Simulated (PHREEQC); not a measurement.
Part of a PHREEQC output (Pitzer model, pitzer.dat) (species under 1e-09 mol/kgw left out):

```
Initial solution 1.

-----------------------------Solution composition------------------------------

	Elements           Molality       Moles

	Cl                2.100e+00   2.100e+00
	Na                9.200e-01   9.200e-01
	S(6)              4.600e-01   4.600e-01

----------------------------Description of solution----------------------------

                                       pH  =  -0.517      Charge balance
                                       pe  =   4.000
    Specific Conductance (µS/cm,  45°C)  = 578277
                        Density (g/cm³)  =   1.06652
                               Volume (L)  =   1.07068
                        Activity of water  =   0.895
                 Ionic strength (mol/kgw)  =   2.688e+00
                       Mass of water (kg)  =   1.000e+00
                 Total alkalinity (eq/kg)  =  -2.100e+00
                       Temperature (°C)  =  45.00
                  Electrical balance (eq)  =   3.206e-11
 Percent error, 100*(Cat-|An|)/(Cat+|An|)  =   0.00
                               Iterations  =  23
                         Gamma iterations  =   5
                      Osmotic coefficient  =   1.18915
                         Density of water  =   0.99021
                                  Total H  = 1.131124e+02
                                  Total O  = 5.734622e+01

----------------------------Distribution of species----------------------------

                                                    MacInnes  MacInnes
                                MacInnes       Log       Log       Log    mole V
   Species          Molality    Activity  Molality  Activity     Gamma  cm³/mol

   H+              1.704e+00   3.285e+00     0.231     0.517     0.285      0.00
   H2O             5.551e+01   8.949e-01     1.744    -0.048     0.000     18.19
Cl            2.100e+00
   Cl-             2.100e+00   1.219e+00     0.322     0.086    -0.236     19.82
Na            9.200e-01
   Na+             9.200e-01   1.111e+00    -0.036     0.046     0.082      0.88
S(6)          4.600e-01
   HSO4-           3.961e-01   2.785e-01    -0.402    -0.555    -0.153     42.63
   SO4-2           6.390e-02   5.013e-04    -1.195    -3.300    -2.105     23.18

------------------------------Saturation indices-------------------------------

  Phase               SI** log IAP   log K(318 K,   1 atm)

  H2O(g)           -1.07     -0.05    1.03  H2O
  Halite           -1.48      0.13    1.61  NaCl
  Mirabilite       -3.18     -3.69   -0.51  Na2SO4:10H2O
  Thenardite       -2.81     -3.21   -0.40  Na2SO4

**For a gas, SI = log10(fugacity). Fugacity = pressure * phi / 1 atm.
  For ideal gases, phi = 1.
```

### Question
What share of the S does its main species hold, and what mean charge does dissolved S carry?

### Answer
HSO4- holds 86 % of the S; over all its species the charge per S is -1.14.

This is a speciation only: nothing precipitates in the calculation. In brines, pH and single-ion activities rest on the MacInnes convention. Away from 25 °C the constants follow the database's enthalpies or fits; those with neither stay at their 25 °C values. Rows of some solids may be left out of the saturation table. The pe isn't typed and stays at its default of 4, so the indices of metals, sulfur and redox gases mean little. Solids whose constants lack an enthalpy keep their 25 °C log K in the table.
